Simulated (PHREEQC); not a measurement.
Part of a PHREEQC output (ion-association model, phreeqc.dat) (species under 1e-09 mol/kgw left out):

```
Initial solution 1.

-----------------------------Solution composition------------------------------

	Elements           Molality       Moles

	C(4)              1.953e-03   1.953e-03  Equilibrium with CO2(g)
	K                 5.700e-03   5.700e-03
	P                 1.900e-03   1.900e-03

----------------------------Description of solution----------------------------

                                       pH  =   8.462      Charge balance
                                       pe  =   4.000
    Specific Conductance (µS/cm,  25°C)  = 645
                        Density (g/cm³)  =   0.99745
                               Volume (L)  =   1.00308
                        Activity of water  =   1.000
                 Ionic strength (mol/kgw)  =   7.530e-03
                       Mass of water (kg)  =   1.000e+00
                 Total alkalinity (eq/kg)  =   3.800e-03
                       Total CO2 (mol/kg)  =   1.953e-03
                       Temperature (°C)  =  25.00
                  Electrical balance (eq)  =  -2.601e-14
 Percent error, 100*(Cat-|An|)/(Cat+|An|)  =  -0.00
                               Iterations  =  16
                                  Total H  = 1.110163e+02
                                  Total O  = 5.551967e+01

----------------------------Distribution of species----------------------------

                                               Log       Log       Log    mole V
   Species          Molality    Activity  Molality  Activity     Gamma  cm³/mol

   OH-             3.216e-06   2.931e-06    -5.493    -5.533    -0.040     -4.05
   H+              3.744e-09   3.453e-09    -8.427    -8.462    -0.035      0.00
   H2O             5.551e+01   9.998e-01     1.744    -0.000     0.000     18.07
C(4)          1.953e-03
   HCO3-           1.906e-03   1.745e-03    -2.720    -2.758    -0.038     24.75
   CO3-2           3.374e-05   2.370e-05    -4.472    -4.625    -0.153     -5.06
   CO2             1.352e-05   1.355e-05    -4.869    -4.868     0.001     34.43
K             5.700e-03
   K+              5.686e-03   5.184e-03    -2.245    -2.285    -0.040      9.06
   KHPO4-          1.398e-05   1.280e-05    -4.855    -4.893    -0.038     38.17
P             1.900e-03
   HPO4-2          1.809e-03   1.266e-03    -2.743    -2.898    -0.155      6.92
   H2PO4-          7.690e-05   7.040e-05    -4.114    -4.152    -0.038     33.27
   KHPO4-          1.398e-05   1.280e-05    -4.855    -4.893    -0.038     38.17
   PO4-3           3.765e-07   1.653e-07    -6.424    -6.782    -0.358    -22.78

------------------------------Saturation indices-------------------------------

  Phase               SI** log IAP   log K(298 K,   1 atm)

  CO2(g)           -3.40     -4.87   -1.47  CO2	 Pressure   0.0 atm, phi 1.000
  H2(g)           -24.97    -28.07   -3.10  H2
  H2O(g)           -1.50     -0.00    1.50  H2O
  O2(g)           -33.34    -36.23   -2.89  O2

**For a gas, SI = log10(fugacity). Fugacity = pressure * phi / 1 atm.
  For ideal gases, phi = 1.
```

Problem. What share of the C does its main species hold, and what mean charge does dissolved C carry?

Solution. HCO3- holds 98 % of the C; over all its species the charge per C is -1.01.

No solid was allowed to form. Species that the database lacks are ignored. Rows of some solids may be left out of the saturation table. The pe isn't typed and stays at its default of 4, so the indices of metals, sulfur and redox gases mean little.
